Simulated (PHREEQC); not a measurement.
PHREEQC input (Pitzer model, pitzer.dat):

```
SOLUTION 1
  temp 25
  units mol/kgw
  pH 7 charge
  S(6) 0.35
  Na 2.4
  Cl 1.81
  Sr 0.055
END
```

Output:

```
Initial solution 1.

-----------------------------Solution composition------------------------------

	Elements           Molality       Moles

	Cl                1.810e+00   1.810e+00
	Na                2.400e+00   2.400e+00
	S(6)              3.500e-01   3.500e-01
	Sr                5.500e-02   5.500e-02

----------------------------Description of solution----------------------------

                                       pH  =   7.059      Charge balance
                                       pe  =   4.000
    Specific Conductance (µS/cm,  25°C)  = 133598
                        Density (g/cm³)  =   1.10629
                               Volume (L)  =   1.04655
                        Activity of water  =   0.926
                 Ionic strength (mol/kgw)  =   2.915e+00
                       Mass of water (kg)  =   1.000e+00
                 Total alkalinity (eq/kg)  =   1.633e-16
                       Temperature (°C)  =  25.00
                  Electrical balance (eq)  =  -5.178e-14
 Percent error, 100*(Cat-|An|)/(Cat+|An|)  =  -0.00
                               Iterations  =  12
                         Gamma iterations  =   5
                      Osmotic coefficient  =   0.92782
                         Density of water  =   0.99704
                                  Total H  = 1.110124e+02
                                  Total O  = 5.690622e+01

----------------------------Distribution of species----------------------------

                                                    MacInnes  MacInnes
                                MacInnes       Log       Log       Log    mole V
   Species          Molality    Activity  Molality  Activity     Gamma  cm³/mol

   OH-             2.419e-07   1.074e-07    -6.616    -6.969    -0.352      0.65
   H+              7.822e-08   8.722e-08    -7.107    -7.059     0.047      0.00
   H2O             5.551e+01   9.258e-01     1.744    -0.034     0.000     18.07
Cl            1.810e+00
   Cl-             1.810e+00   1.031e+00     0.258     0.013    -0.244     19.53
Na            2.400e+00
   Na+             2.400e+00   1.698e+00     0.380     0.230    -0.150      0.45
S(6)          3.500e-01
   SO4-2           3.500e-01   9.168e-03    -0.456    -2.038    -1.582     22.72
   HSO4-           1.637e-07   7.618e-08    -6.786    -7.118    -0.332     41.61
Sr            5.500e-02
   Sr+2            5.500e-02   1.133e-02    -1.260    -1.946    -0.686    -14.74

------------------------------Saturation indices-------------------------------

  Phase               SI** log IAP   log K(298 K,   1 atm)

  Celestite         2.67     -3.98   -6.66  SrSO4
  H2O(g)           -1.54     -0.03    1.50  H2O
  Halite           -1.34      0.24    1.58  NaCl
  Mirabilite       -0.67     -1.91   -1.24  Na2SO4:10H2O
  Thenardite       -1.28     -1.58   -0.30  Na2SO4

**For a gas, SI = log10(fugacity). Fugacity = pressure * phi / 1 atm.
  For ideal gases, phi = 1.
```

No solid was allowed to form. The solution is supersaturated, for example in Celestite, so a real one may precipitate; this is no full list. Rows of some solids may be left out of the saturation table. The pe isn't typed and stays at its default of 4, so the indices of metals, sulfur and redox gases mean little.
